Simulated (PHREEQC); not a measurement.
PHREEQC input (ion-association model, phreeqc.dat):

```
SOLUTION 1
  temp 25
  units mmol/kgw
  pH 7 charge
  K 2.2
  C(4) 0.3132
  Na 0.62
END
```

Output (species under 1e-10 mol/kgw left out):

```
Initial solution 1.

-----------------------------Solution composition------------------------------

	Elements           Molality       Moles

	C(4)              3.132e-04   3.132e-04
	K                 2.200e-03   2.200e-03
	Na                6.200e-04   6.200e-04

----------------------------Description of solution----------------------------

                                       pH  =  11.314      Charge balance
                                       pe  =   4.000
    Specific Conductance (µS/cm,  25°C)  = 644
                        Density (g/cm³)  =   0.99719
                               Volume (L)  =   1.00297
                        Activity of water  =   1.000
                 Ionic strength (mol/kgw)  =   3.103e-03
                       Mass of water (kg)  =   1.000e+00
                 Total alkalinity (eq/kg)  =   2.820e-03
                       Total CO2 (mol/kg)  =   3.132e-04
                       Temperature (°C)  =  25.00
                  Electrical balance (eq)  =  -1.220e-13
 Percent error, 100*(Cat-|An|)/(Cat+|An|)  =  -0.00
                               Iterations  =   8
                                  Total H  = 1.110147e+02
                                  Total O  = 5.550937e+01

----------------------------Distribution of species----------------------------

                                               Log       Log       Log    mole V
   Species          Molality    Activity  Molality  Activity     Gamma  cm³/mol

   OH-             2.218e-03   2.086e-03    -2.654    -2.681    -0.027     -4.08
   H2O             5.551e+01   9.999e-01     1.744    -0.000     0.000     18.07
C(4)          3.132e-04
   CO3-2           2.859e-04   2.253e-04    -3.544    -3.647    -0.103     -5.18
   HCO3-           2.474e-05   2.331e-05    -4.607    -4.633    -0.026     24.71
   NaCO3-          2.592e-06   2.438e-06    -5.586    -5.613    -0.026     -1.00
   NaHCO3          7.613e-09   7.618e-09    -8.118    -8.118     0.000      1.80
   CO2             2.541e-10   2.542e-10    -9.595    -9.595     0.000     34.43
K             2.200e-03
   K+              2.200e-03   2.069e-03    -2.658    -2.684    -0.027      9.03
Na            6.200e-04
   Na+             6.174e-04   5.813e-04    -3.209    -3.236    -0.026     -1.44
   NaCO3-          2.592e-06   2.438e-06    -5.586    -5.613    -0.026     -1.00
   NaHCO3          7.613e-09   7.618e-09    -8.118    -8.118     0.000      1.80

------------------------------Saturation indices-------------------------------

  Phase               SI** log IAP   log K(298 K,   1 atm)

  CO2(g)           -8.13     -9.59   -1.47  CO2
  H2(g)           -30.68    -33.78   -3.10  H2
  H2O(g)           -1.50     -0.00    1.50  H2O
  O2(g)           -21.93    -24.82   -2.89  O2

**For a gas, SI = log10(fugacity). Fugacity = pressure * phi / 1 atm.
  For ideal gases, phi = 1.
```

Precipitation was switched off in this run. Complexes and solids missing from the database can't appear. Rows of some solids may be left out of the saturation table. The pe isn't typed and stays at its default of 4, so the indices of metals, sulfur and redox gases mean little.
